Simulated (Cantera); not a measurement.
Feed: 1 mol SiC, 0.011 mol CO2, 16 mol N2, held at 0.330 bar.

Equilibrium computed with Cantera from the NASA thermochemical tables; the gas is ideal and each condensed phase is pure. Candidate condensed phases: C, Si, SiC, SiO2, Si2N2O, Si3N4; 34 gas species. Mutual solubility and eutectic melting of coexisting phases are not modelled. The numbers say what is thermodynamically allowed, not how fast it happens.

Which condensed phases are stable at each of these points (T (°C)): 1352, 1402, 1452, 1502, 1552, 1602, 1652, 1702, 1752, 1802?


```
T (°C)               condensed phases  Si condensed (%)
------  -----------------------------  ----------------
1352    SiC(s) + Si2N2O(s) + Si3N4(s)             100.0
1402                SiC(s) + Si3N4(s)             100.0
1452                SiC(s) + Si3N4(s)             100.0
1502                SiC(s) + Si3N4(s)              99.9
1552                SiC(s) + Si3N4(s)              99.8
1602                SiC(s) + Si3N4(s)              99.6
1652                           SiC(s)              99.4
1702                           SiC(s)              99.4
1752                           SiC(s)              99.4
1802                           SiC(s)              99.3
```

At 1352 °C the condensed part is SiC(s) + Si2N2O(s) + Si3N4(s). From 1402 °C to 1602 °C the condensed part is SiC(s) + Si3N4(s). From 1652 °C to 1802 °C the condensed part is SiC(s).
